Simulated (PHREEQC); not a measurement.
PHREEQC input (ion-association model, wateq4f.dat):

```
SOLUTION 1
  temp 25
  units mol/kgw
  pH 7 charge
  N(5) 0.038
  Ni 0.019
  B 0.045
  S(6) 0.085
END
```

Output (species under 1e-12 mol/kgw left out):

```
Initial solution 1.

-----------------------------Solution composition------------------------------

	Elements           Molality       Moles

	B                 4.500e-02   4.500e-02
	N(5)              3.800e-02   3.800e-02
	Ni                1.900e-02   1.900e-02
	S(6)              8.500e-02   8.500e-02

----------------------------Description of solution----------------------------

                                       pH  =   1.063      Charge balance
                                       pe  =   4.000
                        Activity of water  =   0.995
                 Ionic strength (mol/kgw)  =   1.679e-01
                       Mass of water (kg)  =   1.000e+00
                 Total alkalinity (eq/kg)  =  -1.700e-01
                       Temperature (°C)  =  25.00
                  Electrical balance (eq)  =  -1.117e-15
 Percent error, 100*(Cat-|An|)/(Cat+|An|)  =  -0.00
                               Iterations  =   9
                                  Total H  = 1.113174e+02
                                  Total O  = 5.609522e+01

----------------------------Distribution of species----------------------------

                                               Log       Log       Log    mole V
   Species          Molality    Activity  Molality  Activity     Gamma  cm³/mol

   H+              1.075e-01   8.645e-02    -0.969    -1.063    -0.094      0.00
   H2O             5.551e+01   9.951e-01     1.744    -0.002     0.000     18.07
B             4.500e-02
   H3BO3           4.500e-02   4.677e-02    -1.347    -1.330     0.017     (0)
   H2BO3-          4.463e-10   3.113e-10    -9.350    -9.507    -0.156     (0)
N(5)          3.800e-02
   NO3-            3.800e-02   2.697e-02    -1.420    -1.569    -0.149     (0)
Ni            1.900e-02
   Ni+2            1.423e-02   4.604e-03    -1.847    -2.337    -0.490     (0)
   NiSO4           4.762e-03   4.950e-03    -2.322    -2.305     0.017     (0)
   Ni(SO4)2-2      4.531e-06   1.466e-06    -5.344    -5.834    -0.490     (0)
   NiOH+           9.700e-12   7.315e-12   -11.013   -11.136    -0.123     (0)
S(6)          8.500e-02
   HSO4-           6.254e-02   4.634e-02    -1.204    -1.334    -0.130     (0)
   SO4-2           1.769e-02   5.514e-03    -1.752    -2.259    -0.506     (0)
   NiSO4           4.762e-03   4.950e-03    -2.322    -2.305     0.017     (0)
   Ni(SO4)2-2      4.531e-06   1.466e-06    -5.344    -5.834    -0.490     (0)

------------------------------Saturation indices-------------------------------

  Phase               SI** log IAP   log K(298 K,   1 atm)

  Bunsenite       -12.66     -0.21   12.45  NiO
  H2(g)           -10.13    -13.28   -3.15  H2
  H2O(g)           -1.51     -0.00    1.51  H2O
  Morenosite       -2.25     -4.61   -2.36  NiSO4:7H2O
  Ni(OH)2         -11.01     -0.21   10.80  Ni(OH)2
  Ni4(OH)6SO4     -37.24     -5.24   32.00  Ni4(OH)6SO4
  O2(g)           -62.94    -65.83   -2.89  O2
  Retgersite       -2.57     -4.61   -2.04  NiSO4:6H2O

**For a gas, SI = log10(fugacity). Fugacity = pressure * phi / 1 atm.
  For ideal gases, phi = 1.
```

No solid was allowed to form. Species that the database lacks are ignored. Rows of some solids may be left out of the saturation table. The pe isn't typed and stays at its default of 4, so the indices of metals, sulfur and redox gases mean little.
